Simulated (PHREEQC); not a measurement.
A made-up water analysis in mg/L, 25 °C, pH 2.79, pe 11.9:

| constituent | mg/L |
|---|---|
| Na | 1960 |
| K | 0.972 |
| Ca | 134 |
| Mg | 152 |
| Cl | 362 |
| S(6) as SO4 | 4710 |
| Cu(2) | 4.87 |
| Ba | 2.75 |
| Fe(3) | 25.4 |
| Al | 12.8 |

Valence states are taken as typed.

Model: ion-association model, phreeqc.dat, run in PHREEQC.

Each row changes one thing in this solution. This is a speciation only: nothing precipitates in the calculation.

```csv
case,ionic strength (mol/kgw),MgSO4 (mol/kgw),Mg+2 (mol/kgw),HSO4- (mol/kgw),Ca+2 (mol/kgw),CaSO4 (mol/kgw),SI of Jarosite-K (KFe3(SO4)2(OH)6),SI of Gypsum (CaSO4:2H2O)
as made,0.133,0.00323,0.00307,0.00251,0.00190,0.00144,+0.18,-0.50
Cl from 362 to 724 mg/L,0.139,0.00319,0.00311,0.00250,0.00192,0.00143,+0.17,-0.50
temperature from 25 to 55 °C at the same typed pH,0.127,0.00404,0.00225,0.00462,0.00186,0.00147,+1.35,-0.53
Ca from 134 to 67 mg/L,0.133,0.00326,0.00304,0.00256,0.000944,0.000730,+0.17,-0.79
```

Some of these states are supersaturated (in Barite, Jarosite-K, for instance). Constants without temperature data keep their 25 °C values here.
